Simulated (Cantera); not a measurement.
What does this Cantera script print?

```python
import numpy as np
import cantera as ct

gas = ct.Solution("gri30.yaml")
gas.TPX = 1425, 21000, {'CH4': 1, 'O2': 5.13, 'N2': 21}
reactor = ct.IdealGasReactor(gas, energy="on", clone=False)
net = ct.ReactorNet([reactor])
net.rtol, net.atol = 1e-08, 1e-16
show = ['CH4', 'O2', 'O', 'H2O2', 'CH2CO']
times = np.geomspace(5e-06, 0.7, 11)

steps = ct.SolutionArray(gas, extra=["t"])
rows = []
print(f"{'t/s':>10s}{'T/K':>9s}{'P/Pa':>11s}" + "".join(f"{s:>11s}" for s in show))
for t in times:
    while net.time < t:
        t_next = net.step()
        steps.append(gas.state, t=t_next)
    rows.append([np.interp(t, steps.t, y) for y in (steps.T, steps.P, *steps(*show).X.T)])
    print(f"{t:10.3e}{rows[-1][0]:9.1f}{rows[-1][1]:11.4g}" + "".join(f"{x:11.3e}" for x in rows[-1][2:]))
rate = np.gradient(steps.T, steps.t)
print("integrator steps:", len(steps.t))
if steps.T.max() > steps.T[0] + 200:
    print(f"time of steepest temperature rise: {steps.t[rate.argmax()]:.4e} s")
gas.TPX = 1425, 21000, {'CH4': 1, 'O2': 5.13, 'N2': 21}
gas.equilibrate("UV")
print(f"equilibrium (UV): T = {gas.T:.1f} K  " + "  ".join(f"{s} {gas[s].X[0]:.3e}" for s in show))
```

Output:

```
       t/s      T/K       P/Pa        CH4         O2          O       H2O2      CH2CO
 5.000e-06   1425.0    2.1e+04  3.686e-02  1.891e-01  4.967e-10  8.966e-12  1.310e-25
 1.635e-05   1425.0    2.1e+04  3.686e-02  1.891e-01  1.482e-09  8.955e-11  1.754e-22
 5.348e-05   1425.0    2.1e+04  3.686e-02  1.891e-01  2.061e-09  7.796e-10  9.127e-20
 1.749e-04   1425.0    2.1e+04  3.686e-02  1.891e-01  3.407e-09  4.871e-09  3.236e-17
 5.720e-04   1425.0    2.1e+04  3.686e-02  1.891e-01  9.602e-09  1.940e-08  1.805e-14
 1.871e-03   1425.0    2.1e+04  3.682e-02  1.891e-01  6.353e-08  5.011e-08  4.148e-11
 6.119e-03   1458.1  2.152e+04  3.184e-02  1.851e-01  1.159e-05  3.735e-06  1.318e-05
 2.001e-02   2323.5  3.443e+04  1.196e-20  1.124e-01  3.275e-03  6.315e-08  5.511e-23
 6.544e-02   2317.1  3.433e+04  1.100e-20  1.109e-01  3.139e-03  6.182e-08  4.913e-23
 2.140e-01   2306.9  3.417e+04  9.586e-21  1.085e-01  2.931e-03  5.967e-08  4.059e-23
 7.000e-01   2303.1  3.411e+04  9.097e-21  1.077e-01  2.857e-03  5.888e-08  3.772e-23
integrator steps: 1757
time of steepest temperature rise: 6.5703e-03 s
equilibrium (UV): T = 2303.0 K  CH4 1.405e-20  O2 1.076e-01  O 2.856e-03  H2O2 5.887e-08  CH2CO 4.857e-23
```

Computed with Cantera and GRI-Mech 3.0 (53 species, 325 reactions).
